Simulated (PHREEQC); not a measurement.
Part of a PHREEQC output (Pitzer model, pitzer.dat) (species under 1e-09 mol/kgw left out):

```
Initial solution 1.

-----------------------------Solution composition------------------------------

	Elements           Molality       Moles

	Ba                8.800e-04   8.800e-04
	C(4)              1.400e-04   1.400e-04
	Cl                2.190e-03   2.190e-03
	Na                7.100e-04   7.100e-04

----------------------------Description of solution----------------------------

                                       pH  =   8.880      Charge balance
                                       pe  =   4.000
    Specific Conductance (µS/cm,  70°C)  = 720
                        Density (g/cm³)  =   0.97795
                               Volume (L)  =   1.02278
                        Activity of water  =   1.000
                 Ionic strength (mol/kgw)  =   3.359e-03
                       Mass of water (kg)  =   1.000e+00
                 Total alkalinity (eq/kg)  =   2.800e-04
                       Total CO2 (mol/kg)  =   1.400e-04
                       Temperature (°C)  =  70.00
                  Electrical balance (eq)  =   1.209e-12
 Percent error, 100*(Cat-|An|)/(Cat+|An|)  =   0.00
                               Iterations  =   9
                         Gamma iterations  =   3
                      Osmotic coefficient  =   0.96318
                         Density of water  =   0.97776
                                  Total H  = 1.110127e+02
                                  Total O  = 5.550677e+01

----------------------------Distribution of species----------------------------

                                                    MacInnes  MacInnes
                                MacInnes       Log       Log       Log    mole V
   Species          Molality    Activity  Molality  Activity     Gamma  cm³/mol

   OH-             1.313e-04   1.224e-04    -3.882    -3.912    -0.030     -4.20
   H+              1.417e-09   1.320e-09    -8.849    -8.880    -0.031      0.00
   H2O             5.551e+01   9.999e-01     1.744    -0.000     0.000     18.43
Ba            8.800e-04
   Ba+2            8.800e-04   6.672e-04    -3.056    -3.176    -0.120    -11.35
C(4)          1.400e-04
   HCO3-           1.307e-04   1.222e-04    -3.884    -3.913    -0.029     25.82
   CO3-2           9.028e-06   6.732e-06    -5.044    -5.172    -0.127     -3.79
   CO2             3.203e-07   3.203e-07    -6.494    -6.494     0.000     36.77
Cl            2.190e-03
   Cl-             2.190e-03   2.044e-03    -2.660    -2.690    -0.030     17.80
Na            7.100e-04
   Na+             7.100e-04   6.621e-04    -3.149    -3.179    -0.030     -0.05

------------------------------Saturation indices-------------------------------

  Phase               SI** log IAP   log K(343 K,   1 atm)

  CO2(g)           -4.65     -6.49   -1.85  CO2
  H2O(g)           -0.51     -0.00    0.51  H2O
  Halite           -7.49     -5.87    1.62  NaCl
  Nahcolite        -6.49    -17.23  -10.74  NaHCO3
  Natron          -10.71    -11.53   -0.82  Na2CO3:10H2O
  Trona           -17.38    -28.76  -11.38  Na3H(CO3)2:2H2O

**For a gas, SI = log10(fugacity). Fugacity = pressure * phi / 1 atm.
  For ideal gases, phi = 1.
```

### Question
What share of the C does its main species hold, and what mean charge does dissolved C carry?

### Answer
HCO3- holds 93 % of the C; over all its species the charge per C is -1.06.

No solid was allowed to form. Constants without temperature data keep their 25 °C values here. Rows of some solids may be left out of the saturation table. The pe isn't typed and stays at its default of 4, so the indices of metals, sulfur and redox gases mean little. Solids whose constants lack an enthalpy keep their 25 °C log K in the table.
